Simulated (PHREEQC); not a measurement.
Part of a PHREEQC output (ion-association model, wateq4f.dat) (species under 1e-09 mol/kgw left out):

```
Initial solution 1.

-----------------------------Solution composition------------------------------

	Elements           Molality       Moles

	Cl                2.800e-03   2.800e-03
	Na                2.800e-03   2.800e-03
	Se(4)             6.800e-04   6.800e-04

----------------------------Description of solution----------------------------

                                       pH  =   3.295      Charge balance
                                       pe  =   4.000
                        Activity of water  =   1.000
                 Ionic strength (mol/kgw)  =   3.337e-03
                       Mass of water (kg)  =   1.000e+00
                 Total alkalinity (eq/kg)  =  -1.360e-03
                       Temperature (°C)  =  25.00
                  Electrical balance (eq)  =   3.640e-18
 Percent error, 100*(Cat-|An|)/(Cat+|An|)  =   0.00
                               Iterations  =   7
                                  Total H  = 1.110138e+02
                                  Total O  = 5.550826e+01

----------------------------Distribution of species----------------------------

                                               Log       Log       Log    mole V
   Species          Molality    Activity  Molality  Activity     Gamma  cm³/mol

   H+              5.366e-04   5.064e-04    -3.270    -3.295    -0.025      0.00
   H2O             5.551e+01   9.999e-01     1.744    -0.000     0.000     18.07
Cl            2.800e-03
   Cl-             2.800e-03   2.628e-03    -2.553    -2.580    -0.028     (0)
Na            2.800e-03
   Na+             2.800e-03   2.630e-03    -2.553    -2.580    -0.027     (0)
Se(4)         6.800e-04
   HSeO3-          5.366e-04   5.039e-04    -3.270    -3.298    -0.027     (0)
   H2SeO3          1.434e-04   1.435e-04    -3.844    -3.843     0.000     (0)
   SeO3-2          4.047e-09   3.146e-09    -8.393    -8.502    -0.109     (0)

------------------------------Saturation indices-------------------------------

  Phase               SI** log IAP   log K(298 K,   1 atm)

  H2(g)           -14.59    -17.74   -3.15  H2
  H2O(g)           -1.51     -0.00    1.51  H2O
  Halite           -6.74     -5.16    1.58  NaCl
  O2(g)           -54.01    -56.90   -2.89  O2
  SeO2             -6.71    -15.09   -8.38  SeO2

**For a gas, SI = log10(fugacity). Fugacity = pressure * phi / 1 atm.
  For ideal gases, phi = 1.
```

What share of the Se does its main species hold, and what mean charge does dissolved Se carry?

HSeO3- holds 79 % of the Se; over all its species the charge per Se is -0.79.

Precipitation was switched off in this run. Species that the database lacks are ignored. Rows of some solids may be left out of the saturation table. The pe isn't typed and stays at its default of 4, so the indices of metals, sulfur and redox gases mean little.
